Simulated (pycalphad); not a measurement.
All values are pycalphad results on the COST 507 light-alloy database (1999) (1 atm), not direct measurements. These are 1990s assessments: newer ones move some temperatures and phases.

How does the equilibrium phase assembly of Al-2.237Si-0.786C (wt.%) change on cooling from 1850 K to 500 K?


| T (K) | phases above | phases below |
|---|---|---|
| 1076.5 | AL4C3 + LIQUID | AL4C3 + AL8SIC7 + LIQUID |
| 1051.8 | AL4C3 + AL8SIC7 + LIQUID | AL8SIC7 + LIQUID |
| 921.3 | AL8SIC7 + LIQUID | AL8SIC7 + FCC_A1 + LIQUID |
| 877.7 | AL8SIC7 + FCC_A1 + LIQUID | AL4SIC4 + FCC_A1 + LIQUID |
| 850.1 | AL4SIC4 + FCC_A1 + LIQUID | AL4SIC4 + DIAMOND_A4 + FCC_A1 |
| 698 ± 1 | AL4SIC4 + DIAMOND_A4 + FCC_A1 | AL8SIC7 + DIAMOND_A4 + FCC_A1 |
Changes were sought between steps of 25 K, so a narrower field can be missed. At the top of the range, 1850 K, the alloy is not yet fully liquid: it holds LIQUID + AL4C3.

Database names, with the compositions (at.%) that they take in these runs: AL4C3: Al 57 C 43; AL8SIC7: Al 50 C 44 Si 6; AL4SIC4: Al 44 C 44 Si 11. FCC_A1 is fcc; DIAMOND_A4 is diamond (Si).
